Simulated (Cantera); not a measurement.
## Dilute partial oxidation

An isothermal, constant-pressure homogeneous reactor starts with C2H6 : O2 : N2 = 0.027 : 0.021 : 1 (molar parts), equivalence ratio 4.5, at 1600 K and 100000 Pa.

Detailed kinetics in Cantera: GRI-Mech 3.0 (53 species, 325 reactions). The temperature is held fixed by assumption; the heat of reaction is taken as removed at once.

```csv
t (s),x C2H6,x O2,x CO,x CH3,x H2
1.00e-6,0.0257,0.0200,6.15e-10,0.000147,4.43e-7
3.51e-6,0.0255,0.0200,6.06e-8,0.000494,1.38e-5
1.23e-5,0.0241,0.0199,6.91e-6,0.00136,0.000574
4.33e-5,0.0154,0.0186,0.000446,0.00198,0.00697
0.000152,0.00124,0.0111,0.00724,0.00103,0.0251
0.000534,9.10e-5,0.00318,0.0166,0.000369,0.0356
0.00187,2.56e-5,0.000925,0.0187,0.000140,0.0371
0.00658,6.23e-6,0.000224,0.0193,5.27e-5,0.0374
0.0231,1.81e-6,3.13e-5,0.0194,2.52e-5,0.0377
0.0811,1.17e-6,3.12e-7,0.0193,1.99e-5,0.0385
0.285,8.08e-7,1.49e-12,0.0192,1.66e-5,0.0403
1.00,4.18e-7,1.17e-12,0.0203,1.20e-5,0.0434
```
x: mole fraction; the columns are a selection and need not sum to one.

Equilibrium at this temperature and pressure: C2H6 7.83e-10, O2 <1e-12, CO 0.0374, CH3 4.44e-7, H2 0.0666 (gas phase only).
